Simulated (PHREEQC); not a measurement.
A solution holds 21 mmol/kgw Al(NO3)3 and 0.21 mmol/kgw NaCl, at 25 °C. Closed to the air; pH follows from the charge balance.

Equilibrium calculation in PHREEQC: ion-association model, phreeqc.dat.

Task: Give the saturation index SI = log(IAP/K) of Gibbsite (Al(OH)3), Al(OH)3(a) (Al(OH)3), before anything precipitates. Which could form?

Result: Gibbsite +0.08; Al(OH)3(a) -2.61. Supersaturated: Gibbsite. (pH 3.56.)
